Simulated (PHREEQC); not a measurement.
A PHREEQC input (ion-association model, wateq4f.dat):

```
SOLUTION 1
  temp 20
  units mg/L
  pH 7.9 charge
  pe 1.6
  Na 134
  K 119
  Ca 448
  Mg 24
  Cl 774
  S(6) 415 as SO4
  Alkalinity 155 as HCO3
  Mn(2) 12.9
  Sr 1.3
  Si 2.96 as SiO2
  B 8.13
  F 0.26
END
USE solution 1
EQUILIBRIUM_PHASES 1
  Quartz 0 0.5
  Celestite 0 0
  CO2(g) -2 10
END
```

It stops with these messages:

```
ERROR: pH adustment cannot attain charge balance when alkalinity is fixed.
ERROR: Program terminating due to input errors.
```

The fault: pH asked from the charge balance while alkalinity is fixed. The line should read `pH 7.9` where the input has `pH 7.9 charge`. With the mend the run ends at pH 7.08 and ionic strength 0.0441 mol/kgw.
